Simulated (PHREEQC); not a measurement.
Model water analysis in mg/kgw, 24 °C, pH 6.39, pe 11.3: Na 3230; K 448; Ca 663; Mg 19.6; Cl 6010; S(6) as SO4 697; Alkalinity as HCO3 141; Ba 2.75; Ni 16.5; Pb 5.92; Br 42.9; N(5) as NO3 6.77; Si as SiO2 90.1.

Valence states are taken as typed.

Computed with PHREEQC (ion-association model, wateq4f.dat).

Precipitation was switched off in this run.

### Question
Estimate the activity of water, charge-balance error.

### Answer
activity of water 0.994; charge-balance error 0.1 %.

### Question
In which forms is C present?

### Answer
HCO3- 55 %, CO2 37 %, CaHCO3+ 3.3 %, NaHCO3 2.3 %, NiCO3 1.7 % of the C.

Examples of supersaturated solids here: Barite, Cerrusite. Others may be too. Species that the database lacks are ignored. The database's nickel carbonate constants are estimates that later reviews lower a good deal.
